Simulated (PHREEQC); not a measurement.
PHREEQC input (ion-association model, wateq4f.dat):

```
SOLUTION 1
  temp 40
  units mol/kgw
  pH 7 charge
  S(-2) 0.00031
  Cl 0.177
  Na 0.017
  K 0.16
  C(4) 1 CO2(g) -3.5
END
```

Output:

```
Initial solution 1.

-----------------------------Solution composition------------------------------

	Elements           Molality       Moles

	C(4)              7.835e-06   7.835e-06  Equilibrium with CO2(g)
	Cl                1.770e-01   1.770e-01
	K                 1.600e-01   1.600e-01
	Na                1.700e-02   1.700e-02
	S(-2)             3.100e-04   3.100e-04

----------------------------Description of solution----------------------------

                                       pH  =   5.099      Charge balance
                                       pe  =   4.000
                        Activity of water  =   0.994
                 Ionic strength (mol/kgw)  =   1.770e-01
                       Mass of water (kg)  =   1.000e+00
                 Total alkalinity (eq/kg)  =   8.749e-18
                       Total CO2 (mol/kg)  =   7.835e-06
                       Temperature (°C)  =  40.00
                  Electrical balance (eq)  =   5.941e-17
 Percent error, 100*(Cat-|An|)/(Cat+|An|)  =   0.00
                               Iterations  =  17
                                  Total H  = 1.110131e+02
                                  Total O  = 5.550623e+01

----------------------------Distribution of species----------------------------

                                               Log       Log       Log    mole V
   Species          Molality    Activity  Molality  Activity     Gamma  cm³/mol

   H+              9.976e-06   7.963e-06    -5.001    -5.099    -0.098      0.00
   OH-             5.029e-09   3.575e-09    -8.299    -8.447    -0.148     (0)
   H2O             5.551e+01   9.940e-01     1.744    -0.003     0.000     18.16
C(4)          7.835e-06
   CO2             7.201e-06   7.500e-06    -5.143    -5.125     0.018     (0)
   HCO3-           6.307e-07   4.720e-07    -6.200    -6.326    -0.126     (0)
   NaHCO3          3.224e-09   3.358e-09    -8.492    -8.474     0.018     (0)
   CO3-2           1.134e-11   3.558e-12   -10.945   -11.449    -0.503     (0)
   NaCO3-          2.302e-12   1.722e-12   -11.638   -11.764    -0.126     (0)
Cl            1.770e-01
   Cl-             1.770e-01   1.266e-01    -0.752    -0.898    -0.146     (0)
H(0)          7.477e-22
   H2              3.738e-22   3.894e-22   -21.427   -21.410     0.018     (0)
K             1.600e-01
   K+              1.600e-01   1.144e-01    -0.796    -0.941    -0.146     (0)
Na            1.700e-02
   Na+             1.700e-02   1.265e-02    -1.770    -1.898    -0.128     (0)
   NaHCO3          3.224e-09   3.358e-09    -8.492    -8.474     0.018     (0)
   NaCO3-          2.302e-12   1.722e-12   -11.638   -11.764    -0.126     (0)
O(0)          0.000e+00
   O2              0.000e+00   0.000e+00   -44.975   -44.957     0.018     (0)
S(-2)         3.100e-04
   H2S             3.007e-04   3.132e-04    -3.522    -3.504     0.018     (0)
   HS-             9.337e-06   6.636e-06    -5.030    -5.178    -0.148     (0)
   S-2             8.865e-13   2.677e-13   -12.052   -12.572    -0.520     (0)

------------------------------Saturation indices-------------------------------

  Phase               SI** log IAP   log K(313 K,   1 atm)

  CO2(g)           -3.50     -5.12   -1.62  CO2
  H2(g)           -18.20    -21.41   -3.21  H2
  H2O(g)           -1.14     -0.00    1.14  H2O
  H2S(g)           -2.35     -3.50   -1.16  H2S
  Halite           -4.41     -2.80    1.61  NaCl
  Nahcolite        -7.81     -8.22   -0.42  NaHCO3
  Natron          -14.51    -15.27   -0.76  Na2CO3:10H2O
  O2(g)           -41.97    -44.96   -2.98  O2
  Sulfur           10.18     -4.57  -14.75  S
  Thermonatrite   -15.27    -15.25    0.03  Na2CO3:H2O
  Trona           -22.05    -23.47   -1.43  NaHCO3:Na2CO3:2H2O

**For a gas, SI = log10(fugacity). Fugacity = pressure * phi / 1 atm.
  For ideal gases, phi = 1.
```

No solid was allowed to form. Species that the database lacks are ignored. Constants without temperature data keep their 25 °C values here. The polysulfide entries of wateq4f.dat were taken out for this run. Rows of some solids may be left out of the saturation table. The pe isn't typed and stays at its default of 4, so the indices of metals, sulfur and redox gases mean little. Solids whose constants lack an enthalpy keep their 25 °C log K in the table.
